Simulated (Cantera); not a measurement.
Cantera run:

```python
import numpy as np
import cantera as ct

gas_names = """
    C CCL CCL2 CCL3 CCL4 CH CHCL CHCL3 CH2 CH2CL2 CH3 CH3CL CH4 C2 C2CL2 C2CL4 C2CL6 C2H C2HCL
    C2H2,acetylene C2H2,vinylidene C2H3,vinyl C2H4 C2H5 C2H6 C3 C3H3,propargyl C3H4,allene C3H4,propyne
    C3H4,cyclo- C3H5,allyl C3H6,propylene C3H6,cyclo- C3H7,n-propyl C3H7,i-propyl C3H8 C4 C4H2
    C4H4,1,3-cyclo- C4H6,butadiene C4H6,2-butyne C4H6,cyclo- C4H8,1-butene C4H8,cis2-buten
    C4H8,tr2-butene C4H8,isobutene C4H8,cyclo- C4H9,n-butyl C4H9,i-butyl C4H9,s-butyl C4H9,t-butyl
    C4H10,isobutane C4H10,n-butane C5 C5H6,1,3cyclo- C5H8,cyclo- C5H10,1-pentene C5H10,cyclo-
    C5H11,pentyl C5H11,t-pentyl C5H12,n-pentane C5H12,i-pentane CH3C(CH3)2CH3 C6H2 C6H5,phenyl C6H6
    C6H10,cyclo- C6H12,1-hexene C6H12,cyclo- C6H13,n-hexyl C7H7,benzyl C7H8 C7H14,1-heptene
    C7H15,n-heptyl C7H16,n-heptane C8H8,styrene C8H10,ethylbenz C8H16,1-octene C8H17,n-octyl
    C8H18,isooctane C8H18,n-octane C9H19,n-nonyl C10H8,naphthale C10H21,n-decyl C12H9,o-bipheny
    C12H10,bipheny CL CL2 H HCL H2 Si SiC SiC2 SiC4H12 SiCL SiCL2 SiCL3 SiCL4 SiH SiHCL3 SiH2 SiH2CL2
    SiH3 SiH3CL SiH4 Si2 Si2C Si3
""".split()
cond_names = """
    C(gr) C6H6(L) C7H8(L) C8H18(L),n-octa Si(cr) Si(L) SiC(b)
""".split()


def load(file, names, dense=False):
    # The tables refer to 1 bar. Condensed volumes are neglected.
    table = {s.name: s for s in ct.Species.list_from_file(file)}
    out = []
    for n in names:
        d = dict(table[n].input_data)
        d["thermo"] = dict(d["thermo"], **{"reference-pressure": 1e5})
        if dense:
            d["equation-of-state"] = {"model": "constant-volume", "density": "1e6 g/cm^3"}
        out.append(ct.Species.from_dict(d))
    return out


gas = ct.Solution(thermo="ideal-gas", species=load("nasa_gas.yaml", gas_names))
cond = {s.name: ct.Solution(thermo="fixed-stoichiometry", species=[s], name=s.name)
        for s in load("nasa_condensed.yaml", cond_names, dense=True)}
atoms = {
    'SiCl4': {'Si': 1, 'CL': 4},
    'C2H4': {'C': 2, 'H': 4},
    'H2': {'H': 2},
}
top_T = {'C(gr)': 4500, 'SiC(b)': 3050}  # K; cautious upper limits of use, not melting points


def equilibrate(T, P, feed):
    n = {}
    for name, mol in feed.items():
        for a, k in atoms[name].items():
            n[a] = n.get(a, 0.0) + k * mol
    gas.TPX = T, P, n
    mass = sum(n.values()) * gas.mean_molecular_weight
    gas.equilibrate("TP")
    valid = [c for c in cond.values() if c.min_temp <= T <= top_T.get(c.name, c.max_temp)]
    mix = ct.Mixture([(gas, mass / gas.mean_molecular_weight)] + [(c, 0.0) for c in valid])
    mix.T, mix.P = T, P
    mix.equilibrate("TP", solver="vcs", rtol=1e-11, max_steps=5000)
    return mix


results = []
feed = {'SiCl4': 1, 'C2H4': 0.0053, 'H2': 1200}  # mol
T = 1773  # K
P = 13332.2  # Pa
mix = equilibrate(T, P, feed)
results.append((T, P, feed, dict(zip(mix.species_names, mix.species_moles))))
x = sorted(zip(gas.X, gas.species_names), reverse=True)
print(f"T = {T:g} K  P = {P:g} Pa  gas = {mix.phase_moles(0):.4g} mol")
print("   x: " + "  ".join(f"{s} {v:.3e}" for v, s in x if v > 1e-06))
print("   condensed (mol): " + ("  ".join(f"{mix.phase(i).name} {mix.phase_moles(i):.4g}"
      for i in range(1, mix.n_phases) if mix.phase_moles(i) > 1e-12) or "none"))
```

Output:

```
T = 1773 K  P = 13332.2 Pa  gas = 1203 mol
   x: H2 9.959e-01  HCL 3.254e-03  H 7.775e-04  SiCL2 3.416e-05  SiH2 2.457e-05  Si 1.598e-05  SiH 7.187e-06  CH4 2.368e-06  CL 1.953e-06  SiCL 1.938e-06
   condensed (mol): Si(L) 0.8907  SiC(b) 0.007379
```

Method: chemical equilibrium by Gibbs-energy minimisation in Cantera with the NASA 1993 tables (ideal gas, pure condensed phases). Mutual solubility and eutectic melting of coexisting phases are not modelled. Gases not in the tables: Si2H6 and higher silanes.
